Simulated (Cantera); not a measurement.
Charge: 1 mol TEOS, 2.6 mol NO, 4.4 mol H2.

Equilibrium computed with Cantera from the NASA thermochemical tables; the gas is ideal and each condensed phase is pure. Candidate condensed phases: C, C6H6, C7H8, C8H18, H2O, Si, SiC, SiO2, Si2N2O, Si3N4; 151 gas species. The feed counts by its element totals alone. Mutual solubility and eutectic melting of coexisting phases are not modelled. The tables hold silica as quartz up to 1696 K and as liquid above; real silica turns to tridymite and cristobalite and melts near 1996 K. Equilibrium is a limit: real reactors are often held back by kinetics, nucleation or transport.

Stable condensed phases, one row left out:

```
T in K \ P in Pa
              5     26    140    710   3700  19000 100000
   1275       A      B      B      B      C      C      C
   1125       B      B      C      C      C      C      C
   1050       D      C      C      C      C      C      C
    975       C      C      C      C      C      C      C
    900       C      C      C      C      C      C      C
    825       C      C      C      C      C      C      C
    750       C      C      C      C      C      C      C
    675       C      C      C      C      C      C      C
```

A: C + SiC; B: C + Si2N2O; C: C + SiO2; D: C + SiO2 + Si2N2O.

**Question.** Give the row for 1200 K.

**Answer.** 5: C + Si2N2O; 26: C + Si2N2O; 140: C + Si2N2O; 710: C + SiO2; 3700: C + SiO2; 19000: C + SiO2; 100000: C + SiO2.
